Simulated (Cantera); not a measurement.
Predominance diagram of Cr at 877 °C against the partial pressures of O₂ and N₂ (log10, bar). Source: NASA polynomial tables (part measured, part estimated), evaluated in Cantera. Candidates: Cr(s), CrN(s), Cr₂N(s), Cr₂O₃(s). Only these pure phases compete in this equilibrium. 

```
log p(N₂) \ log p(O₂)
        columns: -34, -31.9, -29.8, -27.6, -25.5, -23.4, -21.2, -19.1, -17, -14.9, -12.8, -10.6, -8.5, -6.4, -4.2, -2.1, 0
      0  A A A A A B B B B B B B B B B B B
   -1.7  C C C C C B B B B B B B B B B B B
   -3.4  C C C C C B B B B B B B B B B B B
   -5.1  D D D D D B B B B B B B B B B B B
   -6.8  D D D D D B B B B B B B B B B B B
   -8.5  D D D D D B B B B B B B B B B B B
  -10.2  D D D D D B B B B B B B B B B B B
  -11.9  D D D D D B B B B B B B B B B B B
  -13.6  D D D D D B B B B B B B B B B B B
  -15.3  D D D D D B B B B B B B B B B B B
    -17  D D D D D B B B B B B B B B B B B
```

A: CrN(s); B: Cr₂O₃(s); C: Cr₂N(s); D: Cr(s).
